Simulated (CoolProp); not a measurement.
A single-stage vapour-compression cycle with the fluid: evaporating at 296.15 K (dew point), condensing at 344.15 K (bubble point), superheat 2 K, subcooling 2 K, compressor efficiency 0.65, no pressure losses. The same conditions are run with several fluids, on thermodynamics alone (safety and materials aside).

Values from CoolProp's reference Helmholtz-energy equation of state of each fluid (R113: Marx 1992; R124: de Vries 1995; R142b: Lemmon 2006; R1234ze(E): Thol 2016; propane: Lemmon 2009; neopentane: Lemmon 2006).

| fluid | cooling COP | pressure ratio | discharge temperature (K) | refrigerating effect (kJ/kg) | volumetric capacity (kJ/m³) |
|---|---|---|---|---|---|
| R113 | 3.32 | 5.00 | 350.6 | 110 | 352 |
| R124 | 2.97 | 3.59 | 353.3 | 94.3 | 2080 |
| R142b | 3.17 | 3.57 | 360.3 | 142 | 2000 |
| R1234ze(E) | 2.84 | 3.51 | 354.0 | 103 | 2510 |
| propane | 2.71 | 2.92 | 360.3 | 205 | 3960 |
| neopentane | 3.03 | 3.74 | 344.2 | 196 | 975 |

The compression ends wet for: neopentane.
